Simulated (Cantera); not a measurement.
An isothermal, constant-pressure homogeneous reactor starts with 0.820 % C₂H₄, 1.56 % O₂, 97.6 % N₂, equivalence ratio 1.6, at 1025 K and 11.0 bar.

Model: GRI-Mech 3.0 (53 species, 325 reactions), integrated in Cantera. GRI-Mech 3.0 was tuned for natural gas; its chemistry of ethylene as a main component is partial and can be far from experiment.

One state of this run: x C₂H₄ = 0.000405; x O₂ = 1.67e-12; x H₂ = 0.00184; x H = 6.82e-10; x O = <1e-12; x CH₄ = 0.000378. x: mole fraction; the columns are a selection and need not sum to one.

**Question.** Which value of t (s) does it belong to?
A) 7.75
B) 0.129
C) 60.0
D) 2.78

**Answer.** C, 60.0
